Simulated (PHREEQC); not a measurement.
Part of a PHREEQC output (ion-association model, wateq4f.dat) (species under 1e-09 mol/kgw left out):

```
Initial solution 1.

-----------------------------Solution composition------------------------------

	Elements           Molality       Moles

	C(4)              6.000e-02   6.000e-02
	K                 6.000e-02   6.000e-02

----------------------------Description of solution----------------------------

                                       pH  =   8.162      Charge balance
                                       pe  =   4.000
                        Activity of water  =   0.998
                 Ionic strength (mol/kgw)  =   6.073e-02
                       Mass of water (kg)  =   1.000e+00
                 Total alkalinity (eq/kg)  =   6.000e-02
                       Total CO2 (mol/kg)  =   6.000e-02
                       Temperature (°C)  =  25.00
                  Electrical balance (eq)  =  -2.866e-10
 Percent error, 100*(Cat-|An|)/(Cat+|An|)  =  -0.00
                               Iterations  =   5
                                  Total H  = 1.110710e+02
                                  Total O  = 5.568549e+01

----------------------------Distribution of species----------------------------

                                               Log       Log       Log    mole V
   Species          Molality    Activity  Molality  Activity     Gamma  cm³/mol

   OH-             1.819e-06   1.452e-06    -5.740    -5.838    -0.098     (0)
   H+              8.136e-09   6.882e-09    -8.090    -8.162    -0.073      0.00
   H2O             5.551e+01   9.980e-01     1.744    -0.001     0.000     18.07
C(4)          6.000e-02
   HCO3-           5.854e-02   4.786e-02    -1.233    -1.320    -0.087     (0)
   CO2             7.317e-04   7.420e-04    -3.136    -3.130     0.006     (0)
   CO3-2           7.299e-04   3.262e-04    -3.137    -3.487    -0.350     (0)
K             6.000e-02
   K+              6.000e-02   4.799e-02    -1.222    -1.319    -0.097     (0)

------------------------------Saturation indices-------------------------------

  Phase               SI** log IAP   log K(298 K,   1 atm)

  CO2(g)           -1.66     -3.13   -1.47  CO2
  H2(g)           -24.32    -27.47   -3.15  H2
  H2O(g)           -1.51     -0.00    1.51  H2O
  O2(g)           -34.54    -37.43   -2.89  O2

**For a gas, SI = log10(fugacity). Fugacity = pressure * phi / 1 atm.
  For ideal gases, phi = 1.
```

What share of the C does its main species hold, and what mean charge does dissolved C carry?

HCO3- holds 98 % of the C; over all its species the charge per C is -1.00.

This is a speciation only: nothing precipitates in the calculation. Complexes and solids missing from the database can't appear. Rows of some solids may be left out of the saturation table. The pe isn't typed and stays at its default of 4, so the indices of metals, sulfur and redox gases mean little.
